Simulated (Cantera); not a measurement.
Source: NASA polynomial tables (part measured, part estimated), evaluated in Cantera. Values are per mole of reaction as written; species without (g) are pure solids or liquids, kept so even where they would boil at 1 bar. VO: taken at fixed stoichiometry.

Problem. Between 300 and 1898 K, where is each reaction favourable under standard conditions?
- VO2(g) + 2 H(g) = VO + H2O(g)

Solution. 
- VO2(g) + 2 H(g) = VO + H2O(g): ΔG° is -797 kJ at 300 K and -368 kJ at 1898 K; it stays negative (K > 1). ΔH° is -864 kJ and ΔS° -261 J/K at 1898 K.
